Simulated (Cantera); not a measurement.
Reactions in the system F-H-O-Sr

Cantera with NASA thermochemical tables; ideal gases at 1 bar, condensed phases pure. Values are per mole of reaction as written; species without (g) are pure solids or liquids, kept so even where they would boil at 1 bar.

Sr + H2O(g) + 2 F(g) = 2 HF(g) + SrO

```tsv
T (K)	ΔH° (kJ)	ΔS° (J/K)	ΔG° (kJ)	log10 K	condensed phases
448	-1054.2	-158.6	-983.2	114.63	Sr(s), SrO(s)
523	-1054.2	-158.5	-971.3	97.00	Sr(s), SrO(s)
598	-1054.1	-158.4	-959.4	83.80	Sr(s), SrO(s)
673	-1054.0	-158.2	-947.5	73.54	Sr(s), SrO(s)
748	-1053.9	-158.1	-935.7	65.34	Sr(s), SrO(s)
823	-1054.7	-159.0	-923.8	58.63	Sr(s), SrO(s)
898	-1054.5	-158.8	-911.9	53.04	Sr(s), SrO(s)
973	-1054.4	-158.7	-900.0	48.31	Sr(s), SrO(s)
1048	-1062.3	-166.3	-888.0	44.26	Sr(l), SrO(s)
1123	-1062.6	-166.5	-875.5	40.72	Sr(l), SrO(s)
```
